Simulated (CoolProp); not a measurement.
A simple Rankine cycle with acetone: condensing at 307.15 K, boiler at 3.67 MPa, turbine inlet 531.6 K, turbine efficiency 0.9, pump efficiency 0.7, no recuperator. Each further row changes one setting.

The numbers come from the reference Helmholtz-energy equation of state, Lemmon 2006 in CoolProp. It is a short technical equation, of lower accuracy than the large ones.

```json
[
 {"case": "as stated", "thermal efficiency (%)": "26.0", "net work (kJ/kg)": "209", "heat in (kJ/kg)": "804", "turbine exit temperature (K)": "___", "volume ratio over the turbine": "___"},
 {"case": "condensing temperature 299.15 K", "thermal efficiency (%)": "27.1", "net work (kJ/kg)": "223", "heat in (kJ/kg)": "821", "turbine exit temperature (K)": "344.9", "volume ratio over the turbine": "105"},
 {"case": "boiler pressure 2.57 MPa", "thermal efficiency (%)": "24.9", "net work (kJ/kg)": "209", "heat in (kJ/kg)": "838", "turbine exit temperature (K)": "___", "volume ratio over the turbine": "50.6"},
 {"case": "turbine efficiency 0.8", "thermal efficiency (%)": "23.0", "net work (kJ/kg)": "___", "heat in (kJ/kg)": "804", "turbine exit temperature (K)": "___", "volume ratio over the turbine": "81.3"}
]
```

**Question.** Complete the blanks.

**Answer.** 
- as stated, turbine exit temperature (K): 355.1
- as stated, volume ratio over the turbine: 77.6
- boiler pressure 2.57 MPa, turbine exit temperature (K): 377.6
- turbine efficiency 0.8, net work (kJ/kg): 185
- turbine efficiency 0.8, turbine exit temperature (K): 370.9
